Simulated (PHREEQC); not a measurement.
Reverse-osmosis reject: speciation

Synthetic water in mg/kgw, 14 °C, pH 6.94:

```
constituent          mg/kgw
------------------  -------
Na                     5070
K                       200
Ca                      450
Mg                     1040
Cl                    10400
S(6) as SO4            1920
Alkalinity as HCO3  0.00172
Ba                     8.25
Si as SiO2             2.19
```

Valence states are taken as typed.

Model: Pitzer model, pitzer.dat, run in PHREEQC.

Precipitation was switched off in this run.

Problem. Predict the activity of water, density, specific conductance.

Solution. activity of water 0.991; density 1.014 g/cm³; specific conductance 22600 µS/cm.

Problem. In which forms is C present?

Solution. HCO3- 83 %, CO2 16 % of the C.

Saturation is exceeded, for instance for Barite; the values hold only as long as no solid forms. At this temperature some constants are extrapolated from 25 °C, and those without enthalpy data are left unchanged.
